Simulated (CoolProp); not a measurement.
The fluid at 293.15 K and 0.00598 MPa expands adiabatically to 0.000424 MPa with isentropic efficiency 0.9. The same conditions are run with several fluids, on thermodynamics alone (safety and materials aside).

The numbers come from the reference Helmholtz-energy equation of state of each fluid (methanol: de Reuck 1993; n-perfluorobutane: Gao 2022; CHF3 (R23): Penoncello 2003; cis-2-butene: Lemmon 2005) in CoolProp.

```
fluid              work (kJ/kg)  final temperature (K)  final phase  final density (kg/m³)
-----------------  ------------  ---------------------  -----------  ---------------------
methanol                    155             (withheld)   (withheld)                0.00729
n-perfluorobutane          23.1                  265.5          gas                 0.0457
CHF3 (R23)           (withheld)                  191.3          gas                 0.0187
cis-2-butene               89.5             (withheld)          gas             (withheld)
```

Q: Complete the blanks.

A: 
- methanol, final temperature (K): 241.9
- methanol, final phase: two-phase, vapour fraction 0.931
- CHF3 (R23), work (kJ/kg): 66.0
- cis-2-butene, final temperature (K): 224.1
- cis-2-butene, final density (kg/m³): 0.0128
